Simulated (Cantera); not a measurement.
Equilibrium for fluorocarbon and chlorocarbon gases: CCl₄ + CH₄

Feed: 1 mol CCl₄, a varied amount of CH₄, at 1398 K and 16000 Pa.

These are equilibrium values from Cantera (NASA tables, ideal gas, pure condensed phases), not measurements of a reactor. Candidate condensed phases: C, C₆H₆, C₇H₈, C₈H₁₈; 91 gas species. Kinetics and transport are ignored.

```tsv
n(CH₄) (mol)	x HCl	x Cl₂	x Cl	x CCl₄	n C(graphite)
0.022	0.0416	0.892	0.0661	4.29e-5	1.02
0.03	0.0563	0.878	0.0656	4.15e-5	1.03
0.04	0.0744	0.861	0.0649	3.99e-5	1.04
0.055	0.101	0.835	0.0639	3.76e-5	1.05
0.074	0.133	0.804	0.0627	3.48e-5	1.07
0.1	0.176	0.763	0.0611	3.13e-5	1.10
0.14	0.238	0.703	0.0587	2.66e-5	1.14
0.19	0.310	0.634	0.0557	2.16e-5	1.19
0.25	0.390	0.558	0.0523	1.68e-5	1.25
0.34	0.495	0.457	0.0473	1.13e-5	1.34
0.47	0.627	0.333	0.0404	5.97e-6	1.47
0.63	0.761	0.207	0.0319	2.32e-6	1.63
0.86	0.916	0.0656	0.0179	2.32e-7	1.86
```
x: gas mole fraction; n: condensed amount in mol.

From 0.022 mol CH₄ to 0.86 mol CH₄ the condensed part is C(graphite). The main C-bearing gas is CCl₄ at 0.022 mol CH₄ and C₂Cl₂ at 0.86 mol CH₄.
